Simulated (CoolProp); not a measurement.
The fluid at 402.52 K and 1.16 MPa flows at 0.27 m/s in a round tube of 20 mm bore and 0.25 µm roughness, fully developed (64/Re and Nu = 3.66 if laminar; Colebrook and Gnielinski if turbulent). The same conditions are run with several fluids, on thermodynamics alone (safety and materials aside).

Computed with CoolProp (reference Helmholtz-energy equation of state of each fluid (R143a: Lemmon and Jacobsen 2000; CHF3 (R23): Penoncello 2003; R227EA: Lemmon 2016; C3F8 (R218): Lemmon 2006; R124: de Vries 1995)).

```
fluid        Reynolds number  Darcy friction factor  pressure drop (Pa/m)  heat-transfer coefficient (W/(m² K))  mass flow (kg/h)
-----------  ---------------  ---------------------  --------------------  ------------------------------------  ----------------
R143a                  11000                 0.0301                  1.72                                     ?              9.55
CHF3 (R23)              6870                 0.0342                  1.56                                     ?              7.64
R227EA                 22300                 0.0252                  3.05                                     ?              20.3
C3F8 (R218)                ?                 0.0252                  3.28                                     ?              21.8
R124                       ?                 0.0272                  2.64                                     ?              16.3
```

### Question
What belongs in the gaps?

### Answer

- R143a, heat-transfer coefficient (W/(m² K)): 41.4
- CHF3 (R23), heat-transfer coefficient (W/(m² K)): 24.1
- R227EA, heat-transfer coefficient (W/(m² K)): 63.2
- C3F8 (R218), Reynolds number: 22400
- C3F8 (R218), heat-transfer coefficient (W/(m² K)): 64.0
- R124, Reynolds number: 16300
- R124, heat-transfer coefficient (W/(m² K)): 50.2

Transport values come from each fluid's own correlations; those of R143a, R227EA, C3F8 (R218), R124 are estimates that may be off by 10 % or more.
